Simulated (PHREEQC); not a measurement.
PHREEQC input (ion-association model, phreeqc.dat):

```
SOLUTION 1
  temp 20
  units mol/kgw
  pH 7 charge
  Br 0.13
  Cl 0.00026
  Ca 0.00013
END
```

Output (species under 1e-10 mol/kgw left out):

```
Initial solution 1.

-----------------------------Solution composition------------------------------

	Elements           Molality       Moles

	Br                1.300e-01   1.300e-01
	Ca                1.300e-04   1.300e-04
	Cl                2.600e-04   2.600e-04

----------------------------Description of solution----------------------------

                                       pH  =   0.974      Charge balance
                                       pe  =   4.000
    Specific Conductance (µS/cm,  20°C)  = 40229
                        Density (g/cm³)  =   1.00551
                               Volume (L)  =   1.00500
                        Activity of water  =   0.996
                 Ionic strength (mol/kgw)  =   1.304e-01
                       Mass of water (kg)  =   1.000e+00
                 Total alkalinity (eq/kg)  =  -1.300e-01
                       Temperature (°C)  =  20.00
                  Electrical balance (eq)  =   1.038e-16
 Percent error, 100*(Cat-|An|)/(Cat+|An|)  =   0.00
                               Iterations  =   7
                                  Total H  = 1.111424e+02
                                  Total O  = 5.550622e+01

----------------------------Distribution of species----------------------------

                                               Log       Log       Log    mole V
   Species          Molality    Activity  Molality  Activity     Gamma  cm³/mol

   H+              1.300e-01   1.060e-01    -0.886    -0.974    -0.088      0.00
   H2O             5.551e+01   9.956e-01     1.744    -0.002     0.000     18.05
Br            1.300e-01
   Br-             1.300e-01   9.532e-02    -0.886    -1.021    -0.135     24.59
Ca            1.300e-04
   Ca+2            1.300e-04   4.748e-05    -3.886    -4.324    -0.437    -17.45
Cl            2.600e-04
   Cl-             2.600e-04   1.947e-04    -3.585    -3.711    -0.126     18.20

------------------------------Saturation indices-------------------------------

  Phase               SI** log IAP   log K(293 K,   1 atm)

  H2(g)            -9.99    -13.08   -3.09  H2
  H2O(g)           -1.64     -0.00    1.63  H2O
  O2(g)           -65.02    -67.87   -2.85  O2

**For a gas, SI = log10(fugacity). Fugacity = pressure * phi / 1 atm.
  For ideal gases, phi = 1.
```

Precipitation was switched off in this run. Complexes and solids missing from the database can't appear. Rows of some solids may be left out of the saturation table. The pe isn't typed and stays at its default of 4, so the indices of metals, sulfur and redox gases mean little.
